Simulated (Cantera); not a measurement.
What does this Cantera script print?

```python
import numpy as np
import cantera as ct

gas = ct.Solution("gri30.yaml")
gas.TPX = 425, 500000, {'C2H6': 1, 'O2': 2.33, 'N2': 8.63}
flame = ct.FreeFlame(gas, width=0.013)
flame.set_refine_criteria(ratio=3, slope=0.08, curve=0.16)
flame.transport_model = "mixture-averaged"
flame.solve(loglevel=0, auto=True)
z, T = flame.grid, flame.T
thick = (T[-1] - T[0]) / np.gradient(T, z).max()
show = ['C2H6', 'O2', 'H2O2', 'H2O', 'HCO', 'H']
print(f"laminar burning velocity  {flame.velocity[0] * 100:.3f} cm/s")
print(f"burnt temperature         {T[-1]:.1f} K")
print(f"thermal thickness         {thick * 1e3:.4f} mm")
print(f"grid points               {len(z)}")
z0 = z[flame.heat_release_rate.argmax()]
print(f"{'z/mm':>9s}{'T/K':>9s}{'u/(m/s)':>9s}" + "".join(f"{s:>11s}" for s in show))
rows = []
for k in (-3, -2, -1.5, -1, -0.5, -0.25, 0, 0.25, 0.5, 1, 2, 4, 8):
    zz = z0 + k * thick
    rows.append([k * thick, np.interp(zz, z, T), np.interp(zz, z, flame.velocity),
                 *(np.interp(zz, z, flame.X[gas.species_index(s)]) for s in show)])
    print(f"{rows[-1][0] * 1e3:9.3f}{rows[-1][1]:9.1f}{rows[-1][2]:9.3f}" + "".join(f"{x:11.3e}" for x in rows[-1][3:]))
```

It prints:

```
laminar burning velocity  23.716 cm/s
burnt temperature         2056.2 K
thermal thickness         0.1693 mm
grid points               132
     z/mm      T/K  u/(m/s)       C2H6         O2       H2O2        H2O        HCO          H
   -0.508    425.4    0.238  8.334e-02  1.941e-01  1.834e-07  8.409e-05  3.476e-21  4.209e-18
   -0.339    430.3    0.242  8.282e-02  1.926e-01  2.470e-06  8.943e-04  1.244e-18  9.377e-17
   -0.254    448.5    0.254  8.196e-02  1.898e-01  1.146e-05  3.541e-03  7.526e-17  1.388e-15
   -0.169    558.0    0.322  7.772e-02  1.775e-01  7.107e-05  1.741e-02  1.070e-13  9.348e-13
   -0.085    991.5    0.595  5.305e-02  1.284e-01  2.993e-04  6.570e-02  1.023e-08  4.018e-07
   -0.042   1372.5    0.847  2.268e-02  8.115e-02  1.547e-04  1.055e-01  3.224e-06  6.005e-05
    0.000   1732.3    1.094  1.900e-03  3.541e-02  4.108e-06  1.405e-01  1.142e-05  5.917e-04
    0.042   1923.6    1.221  6.119e-05  1.285e-02  1.013e-06  1.564e-01  3.950e-06  1.077e-03
    0.085   2001.0    1.271  1.329e-05  4.987e-03  3.421e-07  1.606e-01  1.539e-06  1.030e-03
    0.169   2047.8    1.299  3.060e-06  1.139e-03  5.863e-08  1.607e-01  3.922e-07  6.654e-04
    0.339   2063.9    1.309  7.449e-07  1.531e-04  5.694e-09  1.583e-01  1.120e-07  3.677e-04
    0.677   2065.6    1.311  3.192e-07  1.119e-05  7.148e-10  1.557e-01  6.953e-08  2.926e-04
    1.355   2063.3    1.312  1.589e-07  3.434e-07  3.569e-10  1.535e-01  5.997e-08  2.860e-04
```

Computed with Cantera and GRI-Mech 3.0 (53 species, 325 reactions). Burning velocities carry a grid error of a few per cent, more on coarse grids.
